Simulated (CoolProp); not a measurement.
The fluid at 306.41 K and 1.89 MPa (liquid) is heated at constant pressure to 382.1 K. The same conditions are run with several fluids, on thermodynamics alone (safety and materials aside).

Values from CoolProp's reference Helmholtz-energy equation of state of each fluid (R1234ze(Z): Akasaka 2019; propylene glycol: Eisenbach 2021; n-pentane: Thol 2019; R141b: Lemmon 2006; ammonia: Gao 2020).

Rank R1234ze(Z), propylene glycol, n-pentane, R141b, ammonia by heat (kJ/kg), highest first.

ammonia (1320), propylene glycol (208), n-pentane (193), R1234ze(Z) (109), R141b (93.0)

```
fluid             final phase  final density (kg/m³)
----------------  -----------  ---------------------
R1234ze(Z)             liquid                    945
propylene glycol       liquid                    967
n-pentane              liquid                    529
R141b                  liquid                   1060
ammonia                   gas                   11.0
```
